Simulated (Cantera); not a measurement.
What does this Cantera script print?

```python
import numpy as np
import cantera as ct

gas_names = """
    O2 H2O
""".split()
cond_names = """
    Cu(cr) CuO(s) CuO2H2(s) Cu2O(s)
""".split()


# ... load() reads the species with a 1 bar reference pressure and builds the phases ...
species = {s.name: s for s in load("nasa_gas.yaml", gas_names) + load("nasa_condensed.yaml", cond_names)}
T = 825
g = {n: (s.thermo.h(T) - T * s.thermo.s(T)) / (ct.gas_constant * T * np.log(10)) for n, s in species.items()}
valid = cond_names  # the entries whose range holds T


def stable(la, lb):
    # potentials (over RT ln 10) of the two non-metals from log10 p(O2) and log10 p(H2O) in bar
    mu = {}
    mu["O"] = (g["O2"] + la) / 2
    mu["H"] = (g["H2O"] + lb - 1 * mu["O"]) / 2
    cost = {}
    for n in valid:
        c = species[n].composition
        cost[n] = (g[n] - sum(c.get(e, 0) * m for e, m in mu.items())) / c["Cu"]
    return min(cost, key=cost.get)


results = []
for lb in [0, -2.5, -5, -7.5, -10, -12.5, -15, -17.5, -20]:
    row = [stable(la, lb) for la in [-18, -17.2, -16.4, -15.5, -14.7, -13.9, -13.1, -12.3, -11.5, -10.6, -9.8, -9, -8.2, -7.4, -6.5, -5.7, -4.9, -4.1, -3.3, -2.5, -1.6, -0.8, 0]]
    results.append(row)
    print(f"{lb:6.1f}  " + " ".join(f"{valid.index(n):x}" for n in row))
print("key: " + ", ".join(f"{i:x} {n}" for i, n in enumerate(valid)))
```

It prints:

```
   0.0  0 0 0 0 0 0 3 3 3 3 3 3 3 3 1 1 1 1 1 1 1 1 1
  -2.5  0 0 0 0 0 0 3 3 3 3 3 3 3 3 1 1 1 1 1 1 1 1 1
  -5.0  0 0 0 0 0 0 3 3 3 3 3 3 3 3 1 1 1 1 1 1 1 1 1
  -7.5  0 0 0 0 0 0 3 3 3 3 3 3 3 3 1 1 1 1 1 1 1 1 1
 -10.0  0 0 0 0 0 0 3 3 3 3 3 3 3 3 1 1 1 1 1 1 1 1 1
 -12.5  0 0 0 0 0 0 3 3 3 3 3 3 3 3 1 1 1 1 1 1 1 1 1
 -15.0  0 0 0 0 0 0 3 3 3 3 3 3 3 3 1 1 1 1 1 1 1 1 1
 -17.5  0 0 0 0 0 0 3 3 3 3 3 3 3 3 1 1 1 1 1 1 1 1 1
 -20.0  0 0 0 0 0 0 3 3 3 3 3 3 3 3 1 1 1 1 1 1 1 1 1
key: 0 Cu(cr), 1 CuO(s), 2 CuO2H2(s), 3 Cu2O(s)
```

Source: NASA polynomial tables (part measured, part estimated), evaluated in Cantera.
